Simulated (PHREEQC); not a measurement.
Solution A (0.034 mol KH2PO4 and 3.9e-05 mol Na2CO3 per kg of water) is mixed with solution B (0.021 mol/kgw HCl and 0.037 mol/kgw Na2SO4) at 20 °C; shares are by mass of water, 1 kg in all. Oxygen alone is held at its pressure in air (log pO2 = -0.68). No CO2 enters from the air. Only these solids could form: Halite, Mirabilite, Nahcolite, Natron.

The numbers come from PHREEQC with the ion-association model, wateq4f.dat.

| share of solution B | pH | H2PO4- (mol/kgw) | CO2 (mol/kgw) | SO4-2 (mol/kgw) | HSO4- (mol/kgw) |
|---|---|---|---|---|---|
| 0 | 4.71 | 0.0337 | 3.80e-5 | 0 | 0 |
| 0.05 | 3.69 | 0.0315 | 3.70e-5 | 0.00165 | ? |
| 0.1 | 3.36 | 0.0291 | 3.51e-5 | 0.00326 | 7.28e-5 |
| 0.2 | 3.01 | 0.0245 | 3.12e-5 | 0.00638 | 0.000307 |
| 0.25 | 2.90 | 0.0223 | ? | 0.00788 | 0.000490 |
| 0.3 | ? | 0.0202 | 2.73e-5 | 0.00933 | 0.000720 |
| 0.35 | 2.71 | 0.0181 | 2.53e-5 | 0.0107 | 0.00100 |
| 0.4 | 2.63 | 0.0162 | 2.34e-5 | 0.0121 | 0.00133 |
| 0.45 | 2.56 | 0.0143 | 2.14e-5 | 0.0134 | 0.00172 |
| 0.55 | 2.43 | ? | 1.75e-5 | 0.0158 | 0.00266 |
| 0.6 | 2.37 | 0.00930 | 1.56e-5 | 0.0170 | 0.00321 |
| 0.65 | 2.32 | 0.00782 | 1.36e-5 | 0.0181 | 0.00382 |
| 0.7 | 2.27 | 0.00645 | 1.17e-5 | 0.0191 | 0.00449 |
| 0.75 | 2.22 | 0.00516 | 9.75e-6 | 0.0201 | 0.00521 |
| 0.8 | 2.18 | ? | 7.80e-6 | 0.0211 | 0.00598 |
| 0.9 | 2.10 | ? | 3.90e-6 | 0.0228 | 0.00768 |
| 0.95 | ? | 0.000882 | 1.95e-6 | 0.0236 | 0.00859 |
| 1 | 2.03 | 0 | 0 | 0.0244 | 0.00955 |

### Question
Fill in the missing entries.

### Answer

- 0.05, HSO4- (mol/kgw): 1.74e-5
- 0.25, CO2 (mol/kgw): 2.92e-5
- 0.3, pH: 2.79
- 0.55, H2PO4- (mol/kgw): 0.0109
- 0.8, H2PO4- (mol/kgw): 0.00397
- 0.9, H2PO4- (mol/kgw): 0.00183
- 0.95, pH: 2.06

H3PO4, which wateq4f.dat lacks, is added to it with the constant of phreeqc.dat.
